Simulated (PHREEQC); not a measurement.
Part of a PHREEQC output (Pitzer model, pitzer.dat) (species under 1e-09 mol/kgw left out):

```
Initial solution 1.

-----------------------------Solution composition------------------------------

	Elements           Molality       Moles

	Ba                2.600e-04   2.600e-04
	Cl                5.200e-04   5.200e-04
	Na                1.000e-02   1.000e-02
	Si                4.100e-07   4.100e-07

----------------------------Description of solution----------------------------

                                       pH  =  11.948      Charge balance
                                       pe  =   4.000
    Specific Conductance (µS/cm,  25°C)  = 2369
                        Density (g/cm³)  =   0.99754
                               Volume (L)  =   1.00292
                        Activity of water  =   1.000
                 Ionic strength (mol/kgw)  =   1.078e-02
                       Mass of water (kg)  =   1.000e+00
                 Total alkalinity (eq/kg)  =   1.000e-02
                       Temperature (°C)  =  25.00
                  Electrical balance (eq)  =  -2.327e-13
 Percent error, 100*(Cat-|An|)/(Cat+|An|)  =  -0.00
                               Iterations  =  14
                         Gamma iterations  =   3
                      Osmotic coefficient  =   0.96560
                         Density of water  =   0.99704
                                  Total H  = 1.110224e+02
                                  Total O  = 5.551622e+01

----------------------------Distribution of species----------------------------

                                                    MacInnes  MacInnes
                                MacInnes       Log       Log       Log    mole V
   Species          Molality    Activity  Molality  Activity     Gamma  cm³/mol

   OH-             1.000e-02   8.985e-03    -2.000    -2.046    -0.046     -4.03
   H2O             5.551e+01   9.996e-01     1.744    -0.000     0.000     18.07
Ba            2.600e-04
   Ba+2            2.600e-04   1.670e-04    -3.585    -3.777    -0.192    -12.52
Cl            5.200e-04
   Cl-             5.200e-04   4.669e-04    -3.284    -3.331    -0.047     18.14
Na            1.000e-02
   Na+             1.000e-02   8.994e-03    -2.000    -2.046    -0.046     -1.37
Si            4.100e-07
   H3SiO4-         3.750e-07   3.347e-07    -6.426    -6.475    -0.049     28.04
   H2SiO4-2        3.248e-08   2.022e-08    -7.488    -7.694    -0.206     (0)
   H4SiO4          2.553e-09   2.556e-09    -8.593    -8.592     0.000     52.08

------------------------------Saturation indices-------------------------------

  Phase               SI** log IAP   log K(298 K,   1 atm)

  Chalcedony       -5.04     -8.59   -3.55  SiO2
  H2O(g)           -1.50     -0.00    1.50  H2O
  Halite           -6.96     -5.38    1.58  NaCl
  Quartz           -4.61     -8.59   -3.98  SiO2
  SiO2(a)          -5.93     -8.59   -2.66  SiO2

**For a gas, SI = log10(fugacity). Fugacity = pressure * phi / 1 atm.
  For ideal gases, phi = 1.
```

### Question
What share of the Si does its main species hold, and what mean charge does dissolved Si carry?

### Answer
H3SiO4- holds 91 % of the Si; over all its species the charge per Si is -1.07.

This is a speciation only: nothing precipitates in the calculation. Rows of some solids may be left out of the saturation table. The pe isn't typed and stays at its default of 4, so the indices of metals, sulfur and redox gases mean little.
